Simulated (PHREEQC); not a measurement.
A made-up water analysis in mg/L, 20 °C, pH 5.5, pe 9:

| constituent | mg/L |
|---|---|
| Na | 6110 |
| K | 7130 |
| Ca | 1010 |
| Mg | 742 |
| Cl | 19900 |
| S(6) as SO4 | 190 |
| Alkalinity as HCO3 | 190 |
| Zn | 133 |
| Li | 0.913 |
| Ba | 2.75 |

Valence states are taken as typed.

Computed with PHREEQC (ion-association model, phreeqc.dat).

```json
{
 "ionic_strength": "0.643 mol/kgw",
 "activity_of_water": "0.981",
 "specific_conductance": "46800 µS/cm",
 "density": "1.023 g/cm³",
 "charge_balance_error": "-0.4 %"
}
```

| species | molality | activity | log γ |
|---|---|---|---|
| Cl- | 0.581 | 0.369 | -0.197 |
| Na+ | 0.275 | 0.198 | -0.143 |
| K+ | 0.189 | 0.119 | -0.202 |
| Mg+2 | 0.0311 | 0.00906 | -0.535 |
| Ca+2 | 0.0257 | 0.00654 | -0.595 |
| CO2 | 0.0114 | 0.0132 | 0.064 |
| HCO3- | 0.00251 | 0.00170 | -0.168 |
| Zn+2 | 0.00148 | 0.000294 | -0.701 |
| SO4-2 | 0.00104 | 0.000195 | -0.727 |
| ZnCl+ | 0.000369 | 0.000234 | -0.198 |
| MgSO4 | 0.000314 | 0.000364 | 0.064 |
| MgHCO3+ | 0.000279 | 0.000177 | -0.198 |
| NaSO4- | 0.000276 | 0.000188 | -0.168 |
| KSO4- | 0.000219 | 0.000149 | -0.168 |
| CaSO4 | 0.000189 | 0.000219 | 0.064 |
| CaHCO3+ | 0.000188 | 0.000131 | -0.157 |

This is a speciation only: nothing precipitates in the calculation. Examples of supersaturated solids here: Barite. Others may be too.
